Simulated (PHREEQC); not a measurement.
PHREEQC input (ion-association model, phreeqc.dat):

```
SOLUTION 1
  temp 20
  units mmol/kgw
  pH 7 charge
  F 58.156
  K 29.078
END
```

Output (species under 1e-08 mol/kgw left out):

```
Initial solution 1.

-----------------------------Solution composition------------------------------

	Elements           Molality       Moles

	F                 5.816e-02   5.816e-02
	K                 2.908e-02   2.908e-02

----------------------------Description of solution----------------------------

                                       pH  =   3.092      Charge balance
                                       pe  =   4.000
    Specific Conductance (µS/cm,  20°C)  = 3152
                        Density (g/cm³)  =   0.99988
                               Volume (L)  =   1.00240
                        Activity of water  =   0.999
                 Ionic strength (mol/kgw)  =   3.000e-02
                       Mass of water (kg)  =   1.000e+00
                 Total alkalinity (eq/kg)  =  -2.908e-02
                       Temperature (°C)  =  20.00
                  Electrical balance (eq)  =  -1.502e-12
 Percent error, 100*(Cat-|An|)/(Cat+|An|)  =  -0.00
                               Iterations  =   7
                                  Total H  = 1.110415e+02
                                  Total O  = 5.550622e+01

----------------------------Distribution of species----------------------------

                                               Log       Log       Log    mole V
   Species          Molality    Activity  Molality  Activity     Gamma  cm³/mol

   H+              9.255e-04   8.098e-04    -3.034    -3.092    -0.058      0.00
   H2O             5.551e+01   9.985e-01     1.744    -0.001     0.000     18.05
F             5.816e-02
   F-              2.742e-02   2.318e-02    -1.562    -1.635    -0.073     -1.26
   HF              2.557e-02   2.575e-02    -1.592    -1.589     0.003     12.26
   HF2-            2.580e-03   2.196e-03    -2.588    -2.658    -0.070     21.94
K             2.908e-02
   K+              2.908e-02   2.460e-02    -1.536    -1.609    -0.073      8.95

------------------------------Saturation indices-------------------------------

  Phase               SI** log IAP   log K(293 K,   1 atm)

  H2(g)           -14.22    -17.31   -3.09  H2
  H2O(g)           -1.63     -0.00    1.63  H2O
  O2(g)           -56.55    -59.40   -2.85  O2

**For a gas, SI = log10(fugacity). Fugacity = pressure * phi / 1 atm.
  For ideal gases, phi = 1.
```

No solid was allowed to form. Complexes and solids missing from the database can't appear. Rows of some solids may be left out of the saturation table. The pe isn't typed and stays at its default of 4, so the indices of metals, sulfur and redox gases mean little. The printed conductance leaves out ions that have no diffusion coefficient in the database.
